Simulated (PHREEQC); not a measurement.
Part of a PHREEQC output (ion-association model, wateq4f.dat) (species under 1e-09 mol/kgw left out):

```
Initial solution 1.

-----------------------------Solution composition------------------------------

	Elements           Molality       Moles

	C(4)              2.224e-01   2.224e-01
	Cl                8.900e-03   8.900e-03
	F                 3.000e-03   3.000e-03
	K                 8.900e-03   8.900e-03
	Na                4.424e-01   4.424e-01

----------------------------Description of solution----------------------------

                                       pH  =  11.006      Charge balance
                                       pe  =   4.000
                        Activity of water  =   0.990
                 Ionic strength (mol/kgw)  =   4.110e-01
                       Mass of water (kg)  =   1.000e+00
                 Total alkalinity (eq/kg)  =   4.394e-01
                       Total CO2 (mol/kg)  =   2.224e-01
                       Temperature (°C)  =  25.00
                  Electrical balance (eq)  =  -1.493e-10
 Percent error, 100*(Cat-|An|)/(Cat+|An|)  =  -0.00
                               Iterations  =   9
                                  Total H  = 1.110209e+02
                                  Total O  = 5.617497e+01

----------------------------Distribution of species----------------------------

                                               Log       Log       Log    mole V
   Species          Molality    Activity  Molality  Activity     Gamma  cm³/mol

   OH-             1.550e-03   1.005e-03    -2.810    -2.998    -0.188     (0)
   H2O             5.551e+01   9.905e-01     1.744    -0.004     0.000     18.07
C(4)          2.224e-01
   NaCO3-          1.275e-01   8.966e-02    -0.894    -1.047    -0.153     (0)
   CO3-2           8.792e-02   2.149e-02    -1.056    -1.668    -0.612     (0)
   HCO3-           6.431e-03   4.522e-03    -2.192    -2.345    -0.153     (0)
   NaHCO3          5.184e-04   5.699e-04    -3.285    -3.244     0.041     (0)
   CO2             9.215e-08   1.013e-07    -7.035    -6.994     0.041     (0)
Cl            8.900e-03
   Cl-             8.900e-03   5.852e-03    -2.051    -2.233    -0.182     (0)
F             3.000e-03
   F-              2.788e-03   1.807e-03    -2.555    -2.743    -0.188     (0)
   NaF             2.121e-04   2.331e-04    -3.674    -3.632     0.041     (0)
K             8.900e-03
   K+              8.900e-03   5.852e-03    -2.051    -2.233    -0.182     (0)
Na            4.424e-01
   Na+             3.141e-01   2.241e-01    -0.503    -0.650    -0.147     (0)
   NaCO3-          1.275e-01   8.966e-02    -0.894    -1.047    -0.153     (0)
   NaHCO3          5.184e-04   5.699e-04    -3.285    -3.244     0.041     (0)
   NaF             2.121e-04   2.331e-04    -3.674    -3.632     0.041     (0)

------------------------------Saturation indices-------------------------------

  Phase               SI** log IAP   log K(298 K,   1 atm)

  CO2(g)           -5.53     -6.99   -1.47  CO2
  H2(g)           -30.01    -33.16   -3.15  H2
  H2O(g)           -1.51     -0.00    1.51  H2O
  Halite           -4.46     -2.88    1.58  NaCl
  Nahcolite        -2.45     -2.99   -0.55  NaHCO3
  Natron           -1.70     -3.01   -1.31  Na2CO3:10H2O
  O2(g)           -23.17    -26.07   -2.89  O2
  Thermonatrite    -3.10     -2.97    0.12  Na2CO3:H2O
  Trona            -5.17     -5.97   -0.80  NaHCO3:Na2CO3:2H2O

**For a gas, SI = log10(fugacity). Fugacity = pressure * phi / 1 atm.
  For ideal gases, phi = 1.
```

Task: What share of the F does its main species hold, and what mean charge does dissolved F carry?

Result: F- holds 93 % of the F; over all its species the charge per F is -0.93.

This is a speciation only: nothing precipitates in the calculation. Complexes and solids missing from the database can't appear. Rows of some solids may be left out of the saturation table. The pe isn't typed and stays at its default of 4, so the indices of metals, sulfur and redox gases mean little.
